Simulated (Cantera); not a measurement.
A Cantera script and what it prints.

```python
import numpy as np
import cantera as ct

gas_names = """
    Electron C C+ C- CCL CCLF3 CCL2 CCL2F2 CCL3 CCL3F CCL4 CF CF+ CF2 CF2+ CF3 CF3+ CF4 CH CH+ CHCL
    CHCLF2 CHCL2F CHCL3 CHF3 CH2 CH2CLF CH2CL2 CH2F2 CH3 CH3CL CH3F CH4 C2 C2+ C2- C2CL2 C2CL4 C2CL6
    C2F2 C2F4 C2H C2HCL C2HF C2H2,acetylene C2H2,vinylidene C2H3,vinyl C2H4 C2H5 C2H6 C3 C3H3,propargyl
    C3H4,allene C3H4,propyne C3H4,cyclo- C3H5,allyl C3H6,propylene C3H6,cyclo- C3H7,n-propyl
    C3H7,i-propyl C3H8 C4 C4H2 C4H4,1,3-cyclo- C4H6,butadiene C4H6,2-butyne C4H6,cyclo- C4H8,1-butene
    C4H8,cis2-buten C4H8,tr2-butene C4H8,isobutene C4H8,cyclo- C4H9,n-butyl C4H9,i-butyl C4H9,s-butyl
    C4H9,t-butyl C4H10,isobutane C4H10,n-butane C5 C5H6,1,3cyclo- C5H8,cyclo- C5H10,1-pentene
    C5H10,cyclo- C5H11,pentyl C5H11,t-pentyl C5H12,n-pentane C5H12,i-pentane CH3C(CH3)2CH3 C6H2
    C6H5,phenyl C6H6 C6H10,cyclo- C6H12,1-hexene C6H12,cyclo- C6H13,n-hexyl C7H7,benzyl C7H8
    C7H14,1-heptene C7H15,n-heptyl C7H16,n-heptane C8H8,styrene C8H10,ethylbenz C8H16,1-octene
    C8H17,n-octyl C8H18,isooctane C8H18,n-octane C9H19,n-nonyl C10H8,naphthale C10H21,n-decyl
    C12H9,o-bipheny C12H10,bipheny CL CL+ CL- CLF CLF3 CL2 F F+ F- F2 H H+ H- HCL HF H2 H2+ H2- H2F2
    H3F3 H4F4 H5F5 H6F6 H7F7
""".split()
cond_names = """
    C(gr) C6H6(L) C7H8(L) C8H18(L),n-octa
""".split()


def load(file, names, dense=False):
    # The tables refer to 1 bar. Condensed volumes are neglected.
    table = {s.name: s for s in ct.Species.list_from_file(file)}
    out = []
    for n in names:
        d = dict(table[n].input_data)
        d["thermo"] = dict(d["thermo"], **{"reference-pressure": 1e5})
        if dense:
            d["equation-of-state"] = {"model": "constant-volume", "density": "1e6 g/cm^3"}
        out.append(ct.Species.from_dict(d))
    return out


gas = ct.Solution(thermo="ideal-gas", species=load("nasa_gas.yaml", gas_names))
cond = {s.name: ct.Solution(thermo="fixed-stoichiometry", species=[s], name=s.name)
        for s in load("nasa_condensed.yaml", cond_names, dense=True)}
atoms = {
    'CCl4': {'C': 1, 'CL': 4},
    'F2': {'F': 2},
    'H2': {'H': 2},
    'CH4': {'C': 1, 'H': 4},
}
top_T = {'C(gr)': 4500}  # K; cautious upper limits of use, not melting points


def equilibrate(T, P, feed):
    n = {}
    for name, mol in feed.items():
        for a, k in atoms[name].items():
            n[a] = n.get(a, 0.0) + k * mol
    gas.TPX = T, P, n
    mass = sum(n.values()) * gas.mean_molecular_weight
    gas.equilibrate("TP")
    valid = [c for c in cond.values() if c.min_temp <= T <= top_T.get(c.name, c.max_temp)]
    mix = ct.Mixture([(gas, mass / gas.mean_molecular_weight)] + [(c, 0.0) for c in valid])
    mix.T, mix.P = T, P
    mix.equilibrate("TP", solver="vcs", rtol=1e-11, max_steps=5000)
    return mix


results = []
feed = {'CCl4': 1, 'F2': 0.018, 'H2': 1.8, 'CH4': 0.22}  # mol
P = 28  # Pa
for T in [3000, 3500, 4000, 4500, 5000]:
    mix = equilibrate(T, P, feed)
    results.append((T, P, feed, dict(zip(mix.species_names, mix.species_moles))))
    x = sorted(zip(gas.X, gas.species_names), reverse=True)
    print(f"T = {T:g} K  P = {P:g} Pa  gas = {mix.phase_moles(0):.4g} mol")
    print("   x: " + "  ".join(f"{s} {v:.3e}" for v, s in x if v > 0.0001))
    print("   condensed (mol): " + ("  ".join(f"{mix.phase(i).name} {mix.phase_moles(i):.4g}"
          for i in range(1, mix.n_phases) if mix.phase_moles(i) > 1e-12) or "none"))
```

Output:

```
T = 3000 K  P = 28 Pa  gas = 9.174 mol
   x: H 4.776e-01  CL 4.326e-01  C 4.900e-02  C3 2.210e-02  C2 8.294e-03  HCL 3.407e-03  H2 2.562e-03  F 2.068e-03  HF 1.792e-03  C2H 3.742e-04
   condensed (mol): none
T = 3500 K  P = 28 Pa  gas = 9.713 mol
   x: H 4.606e-01  CL 4.116e-01  C 1.220e-01  F 3.596e-03  C2 1.547e-03  HCL 2.295e-04  H2 1.703e-04  C3 1.588e-04
   condensed (mol): none
T = 4000 K  P = 28 Pa  gas = 9.735 mol
   x: H 4.601e-01  CL 4.109e-01  C 1.251e-01  F 3.689e-03  C2 1.170e-04
   condensed (mol): none
T = 4500 K  P = 28 Pa  gas = 9.738 mol
   x: H 4.600e-01  CL 4.107e-01  C 1.250e-01  F 3.696e-03  Electron 2.656e-04  C+ 2.416e-04
   condensed (mol): none
T = 5000 K  P = 28 Pa  gas = 9.749 mol
   x: H 4.595e-01  CL 4.101e-01  C 1.240e-01  F 3.693e-03  Electron 1.319e-03  C+ 1.137e-03  CL+ 1.674e-04
   condensed (mol): none
```

Cantera equilibrium calculation (NASA polynomials, part measured and part estimated; ideal gas, pure solids and liquids).
